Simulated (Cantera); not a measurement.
Source: NASA polynomial tables (part measured, part estimated), evaluated in Cantera. Values are per mole of reaction as written; species without (g) are pure solids or liquids, kept so even where they would boil at 1 bar. NbO: taken at fixed stoichiometry.

Task: Between 300 and 2898 K, where is each reaction favourable under standard conditions?
- 3 NbO2 → 2 O3(g) + 3 Nb
- N2O(g) + NbO → NbO2(g) + N2(g)

Result: 
- 3 NbO2 → 2 O3(g) + 3 Nb: ΔG° is 2541 kJ at 300 K and 1698 kJ at 2898 K; it stays positive (K < 1). ΔH° is 2384 kJ and ΔS° 237 J/K at 2898 K.
- N2O(g) + NbO → NbO2(g) + N2(g): ΔG° is 79 kJ at 300 K and -348 kJ at 2898 K; it changes sign between 300 and 2698 K. ΔH° is -8 kJ and ΔS° 118 J/K at 2898 K.
